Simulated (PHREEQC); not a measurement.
PHREEQC input (ion-association model, phreeqc.dat):

```
SOLUTION 1
  temp 25
  units mol/kgw
  pH 7 charge
  N(5) 0.09
  Si 0.00078
  P 0.0033
  K 0.0033
END
```

Output (species under 1e-12 mol/kgw left out):

```
Initial solution 1.

-----------------------------Solution composition------------------------------

	Elements           Molality       Moles

	K                 3.300e-03   3.300e-03
	N(5)              9.000e-02   9.000e-02
	P                 3.300e-03   3.300e-03
	Si                7.800e-04   7.800e-04

----------------------------Description of solution----------------------------

                                       pH  =   1.141      Charge balance
                                       pe  =   4.000
    Specific Conductance (µS/cm,  25°C)  = 31156
                        Density (g/cm³)  =   1.00033
                               Volume (L)  =   1.00587
                        Activity of water  =   0.997
                 Ionic strength (mol/kgw)  =   9.036e-02
                       Mass of water (kg)  =   1.000e+00
                 Total alkalinity (eq/kg)  =  -9.000e-02
                       Temperature (°C)  =  25.00
                  Electrical balance (eq)  =  -6.616e-14
 Percent error, 100*(Cat-|An|)/(Cat+|An|)  =  -0.00
                               Iterations  =  11
                                  Total H  = 1.111122e+02
                                  Total O  = 5.579254e+01

----------------------------Distribution of species----------------------------

                                               Log       Log       Log    mole V
   Species          Molality    Activity  Molality  Activity     Gamma  cm³/mol

   H+              8.706e-02   7.221e-02    -1.060    -1.141    -0.081      0.00
   H2O             5.551e+01   9.969e-01     1.744    -0.001     0.000     18.07
K             3.300e-03
   K+              3.300e-03   2.546e-03    -2.481    -2.594    -0.113      9.23
   KHPO4-          1.519e-12   1.207e-12   -11.818   -11.918    -0.100     38.47
N(5)          9.000e-02
   NO3-            9.000e-02   6.854e-02    -1.046    -1.164    -0.118     29.75
P             3.300e-03
   H3PO4           2.944e-03   3.006e-03    -2.531    -2.522     0.009     47.41
   H2PO4-          3.559e-04   2.827e-04    -3.449    -3.549    -0.100     33.56
   HPO4-2          6.256e-10   2.431e-10    -9.204    -9.614    -0.411      7.73
   KHPO4-          1.519e-12   1.207e-12   -11.818   -11.918    -0.100     38.47
Si            7.800e-04
   H4SiO4          7.800e-04   7.964e-04    -3.108    -3.099     0.009     52.08
   H3SiO4-         2.094e-12   1.626e-12   -11.679   -11.789    -0.110     28.23

------------------------------Saturation indices-------------------------------

  Phase               SI** log IAP   log K(298 K,   1 atm)

  Chalcedony        0.46     -3.10   -3.55  SiO2
  H2(g)           -10.33    -13.43   -3.10  H2
  H2O(g)           -1.50     -0.00    1.50  H2O
  O2(g)           -62.62    -65.52   -2.89  O2
  Quartz            0.88     -3.10   -3.98  SiO2
  SiO2(a)          -0.38     -3.10   -2.71  SiO2

**For a gas, SI = log10(fugacity). Fugacity = pressure * phi / 1 atm.
  For ideal gases, phi = 1.
```

Precipitation was switched off in this run. Saturation is exceeded, for instance for Quartz (slow to form), Chalcedony (slow to form); the values hold only as long as no solid forms. Species that the database lacks are ignored. Rows of some solids may be left out of the saturation table. The pe isn't typed and stays at its default of 4, so the indices of metals, sulfur and redox gases mean little.
